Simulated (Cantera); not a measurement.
Standard-state values (1 bar) from the NASA 1993 polynomials, evaluated with Cantera. Values are per mole of reaction as written; species without (g) are pure solids or liquids, kept so even where they would boil at 1 bar.

**Question.** Between 423 and 823 K, where is each reaction favourable under standard conditions?
- 2 NO(g) + 3 H2(g) + 2 Hg(g) = 2 NH3(g) + 2 HgO

**Answer.** 
- 2 NO(g) + 3 H2(g) + 2 Hg(g) = 2 NH3(g) + 2 HgO: ΔG° is -309 kJ at 423 K and -51 kJ at 823 K; it stays negative (K > 1). ΔH° is -578 kJ and ΔS° -641 J/K at 823 K.
